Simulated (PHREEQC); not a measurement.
Model water analysis in mg/kgw, 20 °C, pH 6.84, pe 2.6: Na 1530; K 17.2; Ca 107; Mg 185; Cl 2220; S(6) as SO4 851; Alkalinity as HCO3 509; Li 0.116; Si as SiO2 59.9; Zn 4.4; Br 1.08.

Valence states are taken as typed.

All values are PHREEQC results (ion-association model, phreeqc.dat), not measurements.

Question: Give the saturation index SI = log(IAP/K) of SiO2(a) (SiO2), Halite (NaCl), Zn(OH)2(e) (Zn(OH)2), before anything precipitates. Which could form?

Answer: SiO2(a) -0.24; Halite -4.17; Zn(OH)2(e) -2.67. All of them are undersaturated. (pH 6.84.)

The database's zinc carbonate complexes are estimates, stronger than later reviews accept.
